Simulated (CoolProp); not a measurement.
The fluid at 378.41 K and 1.12 MPa expands adiabatically to 0.471 MPa with isentropic efficiency 0.9. The same conditions are run with several fluids, on thermodynamics alone (safety and materials aside).

The numbers come from the reference Helmholtz-energy equation of state of each fluid (R236EA: Rui 2013; R124: de Vries 1995; CH3F (R41): Lemmon 2006; hydrogen sulfide: Lemmon 2006; CF3OCH3 (HFE-143m): Akasaka 2012) in CoolProp.

Task: Rank R236EA, R124, CH3F (R41), hydrogen sulfide, CF3OCH3 (HFE-143m) by work (kJ/kg), highest first.

Result: CH3F (R41) (63.5), hydrogen sulfide (62.5), CF3OCH3 (HFE-143m) (21.4), R124 (15.5), R236EA (13.6)

```json
[
 {"fluid": "R236EA", "final temperature (K)": "356.1", "final density (kg/m³)": "26.5"},
 {"fluid": "R124", "final temperature (K)": "352.2", "final density (kg/m³)": "23.6"},
 {"fluid": "CH3F (R41)", "final temperature (K)": "320.9", "final density (kg/m³)": "6.20"},
 {"fluid": "hydrogen sulfide", "final temperature (K)": "312.6", "final density (kg/m³)": "6.38"},
 {"fluid": "CF3OCH3 (HFE-143m)", "final temperature (K)": "350.8", "final density (kg/m³)": "17.3"}
]
```
